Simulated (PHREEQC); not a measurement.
PHREEQC input (Pitzer model, pitzer.dat):

```
SOLUTION 1
  temp 45
  units mol/kgw
  pH 7 charge
  Na 1.6
  Cl 0.019
  K 0.019
  Si 0.00068
END
```

Output (species under 1e-08 mol/kgw left out):

```
Initial solution 1.

-----------------------------Solution composition------------------------------

	Elements           Molality       Moles

	Cl                1.900e-02   1.900e-02
	K                 1.900e-02   1.900e-02
	Na                1.600e+00   1.600e+00
	Si                6.800e-04   6.800e-04

----------------------------Description of solution----------------------------

                                       pH  =  13.476      Charge balance
                                       pe  =   4.000
    Specific Conductance (µS/cm,  45°C)  = 329886
                        Density (g/cm³)  =   1.05445
                               Volume (L)  =   1.01044
                        Activity of water  =   0.944
                 Ionic strength (mol/kgw)  =   1.620e+00
                       Mass of water (kg)  =   1.000e+00
                 Total alkalinity (eq/kg)  =   1.600e+00
                       Temperature (°C)  =  45.00
                  Electrical balance (eq)  =  -4.177e-11
 Percent error, 100*(Cat-|An|)/(Cat+|An|)  =  -0.00
                               Iterations  =  23
                         Gamma iterations  =   5
                      Osmotic coefficient  =   0.99094
                         Density of water  =   0.99021
                                  Total H  = 1.126124e+02
                                  Total O  = 5.710758e+01

----------------------------Distribution of species----------------------------

                                                    MacInnes  MacInnes
                                MacInnes       Log       Log       Log    mole V
   Species          Molality    Activity  Molality  Activity     Gamma  cm³/mol

   OH-             1.599e+00   1.139e+00     0.204     0.057    -0.147     -0.60
   H2O             5.551e+01   9.438e-01     1.744    -0.025     0.000     18.19
Cl            1.900e-02
   Cl-             1.900e-02   1.114e-02    -1.721    -1.953    -0.232     19.52
K             1.900e-02
   K+              1.900e-02   1.388e-02    -1.721    -1.858    -0.136     10.58
Na            1.600e+00
   Na+             1.600e+00   1.048e+00     0.204     0.020    -0.184      0.58
Si            6.800e-04
   H2SiO4-2        6.749e-04   1.413e-05    -3.171    -4.850    -1.679     (0)
   H3SiO4-         5.105e-06   2.183e-06    -5.292    -5.661    -0.369     29.55

------------------------------Saturation indices-------------------------------

  Phase               SI** log IAP   log K(318 K,   1 atm)

  Chalcedony       -6.19     -9.52   -3.33  SiO2
  H2O(g)           -1.05     -0.03    1.03  H2O
  Halite           -3.54     -1.93    1.61  NaCl
  Quartz           -5.82     -9.52   -3.70  SiO2
  SiO2(a)          -7.02     -9.52   -2.50  SiO2
  Sylvite          -4.89     -3.81    1.08  KCl

**For a gas, SI = log10(fugacity). Fugacity = pressure * phi / 1 atm.
  For ideal gases, phi = 1.
```

No solid was allowed to form. Complexes and solids missing from the database can't appear. In brines, pH and single-ion activities rest on the MacInnes convention. Away from 25 °C the constants follow the database's enthalpies or fits; those with neither stay at their 25 °C values. Rows of some solids may be left out of the saturation table. The pe isn't typed and stays at its default of 4, so the indices of metals, sulfur and redox gases mean little. Solids whose constants lack an enthalpy keep their 25 °C log K in the table.
